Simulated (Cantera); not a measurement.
**Reactions in the system C-H-Mg-O**

Standard-state values (1 bar) from the NASA 1993 polynomials, evaluated with Cantera. Values are per mole of reaction as written; species without (g) are pure solids or liquids, kept so even where they would boil at 1 bar.

MgCO3 = MgO + CO2(g)

```csv
T (K),ΔH° (kJ),ΔS° (J/K),ΔG° (kJ),log10 K
300,116.9,174.8,64.5,-11.23
400,116.5,173.7,47.1,-6.14
450,116.2,172.9,38.4,-4.46
500,115.8,172.0,29.8,-3.11
550,115.2,170.9,21.2,-2.01
600,114.5,169.8,12.7,-1.10
650,113.8,168.6,4.2,-0.34
700,112.9,167.3,-4.2,0.31
750,112.0,166.0,-12.5,0.87
```

Mg(OH)2 + C2H2(g) = C2H4(g) + Mg + O2(g)

```csv
T (K),ΔH° (kJ),ΔS° (J/K),ΔG° (kJ),log10 K
300,748.9,192.7,691.1,-120.33
400,746.0,184.3,672.3,-87.79
450,744.3,180.3,663.2,-76.98
500,742.6,176.8,654.2,-68.35
550,741.0,173.6,645.5,-61.30
600,739.3,170.8,636.9,-55.44
650,737.8,168.3,628.4,-50.50
700,736.4,166.2,620.0,-46.27
750,735.0,164.3,611.8,-42.61
```
